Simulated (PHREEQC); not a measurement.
**Sulfide liquor**

Solution (20 °C): 0.42 mmol/kgw NaHS, 0.004 mmol/kgw NaOH and 0.04 mmol/kgw ZnCl2. Closed to the air; pH follows from the charge balance.

All values are PHREEQC results (ion-association model, wateq4f.dat), not measurements.

Give the saturation index SI = log(IAP/K) of ZnS(a) (ZnS), Zincite(c) (ZnO), Sphalerite (ZnS), Zn(OH)2-e (Zn(OH)2), before anything precipitates. Which could form?

ZnS(a) +2.26; Zincite(c) -5.76; Sphalerite +4.88; Zn(OH)2-e -5.84. Supersaturated: ZnS(a), Sphalerite. (pH 9.02.)

A positive SI says that a solid can form, not how fast.
